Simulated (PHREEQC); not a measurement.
PHREEQC input (ion-association model, phreeqc.dat):

```
SOLUTION 1
  temp 68
  units mmol/kgw
  pH 7 charge
  Cl 6.362
  Fe(2) 0.031
  Na 3.2
END
```

Output (species under 1e-12 mol/kgw left out):

```
Initial solution 1.

-----------------------------Solution composition------------------------------

	Elements           Molality       Moles

	Cl                6.362e-03   6.362e-03
	Fe(2)             3.100e-05   3.100e-05
	Na                3.200e-03   3.200e-03

----------------------------Description of solution----------------------------

                                       pH  =   2.544      Charge balance
                                       pe  =   4.000
    Specific Conductance (µS/cm,  68°C)  = 3488
                        Density (g/cm³)  =   0.97908
                               Volume (L)  =   1.02168
                        Activity of water  =   1.000
                 Ionic strength (mol/kgw)  =   6.393e-03
                       Mass of water (kg)  =   1.000e+00
                 Total alkalinity (eq/kg)  =  -3.100e-03
                       Temperature (°C)  =  68.00
                  Electrical balance (eq)  =   2.151e-17
 Percent error, 100*(Cat-|An|)/(Cat+|An|)  =   0.00
                               Iterations  =   8
                                  Total H  = 1.110155e+02
                                  Total O  = 5.550622e+01

----------------------------Distribution of species----------------------------

                                               Log       Log       Log    mole V
   Species          Molality    Activity  Molality  Activity     Gamma  cm³/mol

   H+              3.100e-03   2.855e-03    -2.509    -2.544    -0.036      0.00
   OH-             5.627e-11   5.125e-11   -10.250   -10.290    -0.041     -4.10
   H2O             5.551e+01   9.998e-01     1.744    -0.000     0.000     18.40
Cl            6.362e-03
   Cl-             6.362e-03   5.797e-03    -2.196    -2.237    -0.040     17.90
   FeCl+           1.901e-07   1.733e-07    -6.721    -6.761    -0.040     (0)
Fe(2)         3.100e-05
   Fe+2            3.081e-05   2.166e-05    -4.511    -4.664    -0.153    -20.43
   FeCl+           1.901e-07   1.733e-07    -6.721    -6.761    -0.040     (0)
   FeOH+           4.352e-11   3.977e-11   -10.361   -10.400    -0.039     (0)
Na            3.200e-03
   Na+             3.200e-03   2.922e-03    -2.495    -2.534    -0.040     -0.05

------------------------------Saturation indices-------------------------------

  Phase               SI** log IAP   log K(341 K,   1 atm)

  H2(g)           -13.26    -16.40   -3.14  H2
  H2O(g)           -0.55     -0.00    0.55  H2O
  Halite           -6.37     -4.77    1.60  NaCl
  O2(g)           -44.36    -47.45   -3.08  O2

**For a gas, SI = log10(fugacity). Fugacity = pressure * phi / 1 atm.
  For ideal gases, phi = 1.
```

This is a speciation only: nothing precipitates in the calculation. Species that the database lacks are ignored. At this temperature some constants are extrapolated from 25 °C, and those without enthalpy data are left unchanged. Rows of some solids may be left out of the saturation table. The pe isn't typed and stays at its default of 4, so the indices of metals, sulfur and redox gases mean little. Solids whose constants lack an enthalpy keep their 25 °C log K in the table.
